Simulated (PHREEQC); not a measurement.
PHREEQC input (ion-association model, phreeqc.dat):

```
SOLUTION 1
  temp 38
  units mol/kgw
  pH 7 charge
  F 0.0591
  N(-3) 0.057
  Si 0.00015
END
```

Output:

```
Initial solution 1.

-----------------------------Solution composition------------------------------

	Elements           Molality       Moles

	F                 5.910e-02   5.910e-02
	N(-3)             5.700e-02   5.700e-02
	Si                1.500e-04   1.500e-04

----------------------------Description of solution----------------------------

                                       pH  =   4.847      Charge balance
                                       pe  =   4.000
    Specific Conductance (µS/cm,  38°C)  = 8294
                        Density (g/cm³)  =   0.99410
                               Volume (L)  =   1.00810
                        Activity of water  =   0.998
                 Ionic strength (mol/kgw)  =   5.716e-02
                       Mass of water (kg)  =   1.000e+00
                 Total alkalinity (eq/kg)  =  -2.100e-03
                       Temperature (°C)  =  38.00
                  Electrical balance (eq)  =  -2.300e-15
 Percent error, 100*(Cat-|An|)/(Cat+|An|)  =  -0.00
                               Iterations  =   7
                                  Total H  = 1.112419e+02
                                  Total O  = 5.550622e+01

----------------------------Distribution of species----------------------------

                                               Log       Log       Log    mole V
   Species          Molality    Activity  Molality  Activity     Gamma  cm³/mol

   H+              1.683e-05   1.423e-05    -4.774    -4.847    -0.073      0.00
   OH-             2.253e-09   1.799e-09    -8.647    -8.745    -0.098     -3.52
   H2O             5.551e+01   9.980e-01     1.744    -0.001     0.000     18.14
F             5.910e-02
   F-              5.643e-02   4.505e-02    -1.248    -1.346    -0.098     -1.10
   HF              1.206e-03   1.222e-03    -2.919    -2.913     0.006     13.00
   HF2-            2.829e-04   2.290e-04    -3.548    -3.640    -0.092     22.69
   SiF6-2          1.496e-04   6.563e-05    -3.825    -4.183    -0.358     43.94
H(0)          2.498e-21
   H2              1.249e-21   1.266e-21   -20.903   -20.898     0.006     28.59
N(-3)         5.700e-02
   NH4+            5.700e-02   4.483e-02    -1.244    -1.348    -0.104     18.40
   NH3             4.266e-06   4.323e-06    -5.370    -5.364     0.006     24.78
O(0)          0.000e+00
   O2              0.000e+00   0.000e+00   -46.572   -46.566     0.006     31.28
Si            1.500e-04
   SiF6-2          1.496e-04   6.563e-05    -3.825    -4.183    -0.358     43.94
   H4SiO4          3.901e-07   3.953e-07    -6.409    -6.403     0.006     51.15
   H3SiO4-         7.729e-12   6.213e-12   -11.112   -11.207    -0.095     28.36
   H2SiO4-2        1.456e-19   6.505e-20   -18.837   -19.187    -0.350     (0)

------------------------------Saturation indices-------------------------------

  Phase               SI** log IAP   log K(311 K,   1 atm)

  Chalcedony       -2.99     -6.40   -3.41  SiO2
  H2(g)           -17.77    -20.90   -3.13  H2
  H2O(g)           -1.19     -0.00    1.18  H2O
  NH3(g)           -6.90     -5.36    1.54  NH3
  O2(g)           -43.59    -46.57   -2.97  O2
  Quartz           -2.60     -6.40   -3.80  SiO2
  SiO2(a)          -3.79     -6.40   -2.61  SiO2

**For a gas, SI = log10(fugacity). Fugacity = pressure * phi / 1 atm.
  For ideal gases, phi = 1.
```

No solid was allowed to form. Constants without temperature data keep their 25 °C values here. SiF6-2 is the database's only silicon fluoride. Rows of some solids may be left out of the saturation table. The pe isn't typed and stays at its default of 4, so the indices of metals, sulfur and redox gases mean little. Solids whose constants lack an enthalpy keep their 25 °C log K in the table.
